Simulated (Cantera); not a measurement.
Charge: 1 mol CHF₃, 0.21 mol F₂, 0.085 mol H₂, equilibrated at 1425 K and 3200 Pa.

Cantera equilibrium calculation (NASA polynomials, part measured and part estimated; ideal gas, pure solids and liquids). Candidate condensed phases: C, C₆H₆, C₇H₈, C₈H₁₈; 95 gas species. Gases not in the tables: C₂F₆ and larger saturated fluorocarbons. Rates play no part.

Base state: HF 0.675, CF₄ 0.325, CF₂ 4.18e-5, CF₃ 1.22e-5 (mole fractions); condensed: C(graphite).

### Question
What changes in the equilibrium state with this change: F₂ from 0.21 to 1.2 mol?

### Answer
| species | before | after |
|---|---|---|
| HF | 0.675 | 0.488 |
| CF₄ | 0.325 | 0.417 |
| F | 5.17e-6 | 0.0957 |
| F₂ | <1e-9 | 7.97e-5 |
| CF₂ | 4.18e-5 | <1e-9 |
| CF₃ | 1.22e-5 | <1e-9 |
| C(graphite), mol | 0.437 | 0 |
